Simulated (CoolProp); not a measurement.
R1234yf at 245.43 K and 1.3 MPa is throttled through a valve to 0.545 MPa with no heat exchange. Each further row changes one setting.

The numbers come from the reference Helmholtz-energy equation of state, Lemmon 2022 in CoolProp.

| case | temperature change (K) |
|---|---|
| as stated | +0.2 |
| outlet pressure 0.164 MPa | +0.3 |
| outlet pressure 0.709 MPa | +0.2 |
